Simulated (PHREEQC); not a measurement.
1 mol of Pyrite (FeS2) reacts with 1 kg of water holding 56 mmol/kgw MgCl2 at 25 °C by the database's rate law, with log area 0.4 (m² per mol), exponents 0.67, 0.5 (O2) and -0.11 (H+). Oxygen is held at 0.21 atm. The system is closed to CO2. Solids allowed: Goethite. Others were left out.

Equilibrium calculation in PHREEQC: ion-association model, phreeqc.dat.

Task: Predict pH at time (s) = 250000, 500000, 1000000, 4000000.

Result: 
| time (s) | pH |
|---|---|
| 250000 | 3.28 |
| 500000 | 3.02 |
| 1000000 | 2.75 |
| 4000000 | 2.22 |
